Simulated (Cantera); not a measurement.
Input: 1 mol NF₃, 0.053 mol H₂O, 16 mol H₂, 0.12 mol SO₂, equilibrated at 1350 K and 0.413 Torr.

Cantera equilibrium calculation (NASA polynomials, part measured and part estimated; ideal gas, pure solids and liquids). Candidate condensed phases: H₂O, H₂SO₄, S; 62 gas species. Equilibrium is a limit: real reactors are often held back by kinetics, nucleation or transport.

Base state: H₂ 0.784, HF 0.166, N₂ 0.0277, H₂O 0.0162, H₂S 0.00456, S₂ 0.000925, SH 0.000225, H 9.00e-5 (mole fractions); condensed: gas only.

**Question.** What changes in the equilibrium state with this change: SO₂ from 0.12 to 0.14 mol?

**Answer.** 
```
species    before     after
-------  --------  --------
H₂          0.784     0.781
HF          0.166     0.166
N₂         0.0277    0.0277
H₂O        0.0162    0.0184
H₂S       0.00456   0.00512
S₂       0.000925   0.00118
SH       0.000225  0.000254
```

**Question.** What changes in the equilibrium state with this change: H₂ from 16 to 1.1 mol?

**Answer.** 
```csv
species,before,after
HF,0.166,0.669
N₂,0.0277,0.145
F,<1e-9,0.139
H₂,0.784,<1e-9
SO₂F₂,<1e-9,0.0238
H₂O,0.0162,<1e-9
O₂,<1e-9,0.0113
SOF₂,<1e-9,0.00667
H₂S,0.00456,<1e-9
S₂,0.000925,<1e-9
SF₄,<1e-9,0.000313
```
The tables' values for SOF₂, SF₃ are old estimates; treat these amounts as uncertain.
